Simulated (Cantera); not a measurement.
**Carbothermic reduction: SiO2 + CH4 + H2 + CO**

A closed system holds: 1 mol SiO2, a varied amount of CH4, 0.48 mol H2, 14 mol CO, at 92.0 Pa.

These are equilibrium values from Cantera (NASA tables, ideal gas, pure condensed phases), not measurements of a reactor. Candidate condensed phases: C, C6H6, C7H8, C8H18, H2O, Si, SiC, SiO2; 123 gas species. Mutual solubility and eutectic melting of coexisting phases are not modelled. The tables hold silica as quartz up to 1696 K and as liquid above; real silica turns to tridymite and cristobalite and melts near 1996 K. The numbers say what is thermodynamically allowed, not how fast it happens.

Question: Map the stable condensed phases over T = 1150, 1250, 1350, 1450, 1550, 1650, 1750, 1850, 1950, 2050 °C and n(CH4) in mol = 0.57, 0.75, 0.98, 1.3, 1.7, 2.2, 2.9.

Answer: 
```
T in °C \ n(CH4) in mol
         0.57 0.75 0.98  1.3  1.7  2.2  2.9
   2050     A    A    A    A    A    A    B
   1950     A    A    A    A    A    B    B
   1850     A    A    A    A    C    C    D
   1750     A    A    A    C    C    C    D
   1650     A    A    A    C    C    C    D
   1550     E    A    A    C    C    C    D
   1450     E    E    A    C    C    C    D
   1350     E    E    E    C    C    C    C
   1250     E    E    E    C    C    C    C
   1150     F    F    F    F    F    C    C
```
A: gas only; B: C; C: SiC; D: C + SiC; E: SiO2; F: SiC + SiO2.
